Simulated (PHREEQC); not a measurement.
Part of a PHREEQC output (ion-association model, phreeqc.dat) (species under 1e-09 mol/kgw left out):

```
Initial solution 1.

-----------------------------Solution composition------------------------------

	Elements           Molality       Moles

	Cl                9.800e-03   9.800e-03
	F                 4.324e-02   4.324e-02
	Si                1.300e-03   1.300e-03
	Tma               2.400e-04   2.400e-04

----------------------------Description of solution----------------------------

                                       pH  =   1.885      Charge balance
                                       pe  =   4.000
    Specific Conductance (µS/cm,  20°C)  = 4838
                        Density (g/cm³)  =   0.99884
                               Volume (L)  =   1.00244
                        Activity of water  =   0.999
                 Ionic strength (mol/kgw)  =   1.605e-02
                       Mass of water (kg)  =   1.000e+00
                 Total alkalinity (eq/kg)  =  -5.280e-02
                       Temperature (°C)  =  20.00
                  Electrical balance (eq)  =   5.394e-18
 Percent error, 100*(Cat-|An|)/(Cat+|An|)  =   0.00
                               Iterations  =  12
                                  Total H  = 1.110600e+02
                                  Total O  = 5.550622e+01

----------------------------Distribution of species----------------------------

                                               Log       Log       Log    mole V
   Species          Molality    Activity  Molality  Activity     Gamma  cm³/mol

   H+              1.451e-02   1.303e-02    -1.838    -1.885    -0.047      0.00
   H2O             5.551e+01   9.990e-01     1.744    -0.000     0.000     18.05
Cl            9.800e-03
   Cl-             9.800e-03   8.626e-03    -2.009    -2.064    -0.055     17.99
F             4.324e-02
   HF              3.284e-02   3.296e-02    -1.484    -1.482     0.002     12.26
   F-              2.097e-03   1.843e-03    -2.678    -2.734    -0.056     -1.30
   SiF6-2          1.300e-03   7.975e-04    -2.886    -3.098    -0.212     42.57
   HF2-            2.534e-04   2.235e-04    -3.596    -3.651    -0.054     21.89
Si            1.300e-03
   SiF6-2          1.300e-03   7.975e-04    -2.886    -3.098    -0.212     42.57
Tma           2.400e-04
   Tma+            2.400e-04   2.115e-04    -3.620    -3.675    -0.055     (0)

------------------------------Saturation indices-------------------------------

  Phase               SI** log IAP   log K(293 K,   1 atm)

  Chalcedony       -5.93     -9.54   -3.61  SiO2
  H2(g)           -11.81    -14.90   -3.09  H2
  H2O(g)           -1.63     -0.00    1.63  H2O
  O2(g)           -61.37    -64.23   -2.85  O2
  Quartz           -5.48     -9.54   -4.06  SiO2
  SiO2(a)          -6.78     -9.54   -2.75  SiO2

**For a gas, SI = log10(fugacity). Fugacity = pressure * phi / 1 atm.
  For ideal gases, phi = 1.
```

What share of the F does its main species hold, and what mean charge does dissolved F carry?

HF holds 76 % of the F; over all its species the charge per F is -0.11.

Precipitation was switched off in this run. Complexes and solids missing from the database can't appear. (CH3)4N+ isn't in the database: it is added as a free cation with an ion size of 4 Å. SiF6-2 is the database's only silicon fluoride. Rows of some solids may be left out of the saturation table. The pe isn't typed and stays at its default of 4, so the indices of metals, sulfur and redox gases mean little. The printed conductance leaves out ions that have no diffusion coefficient in the database.
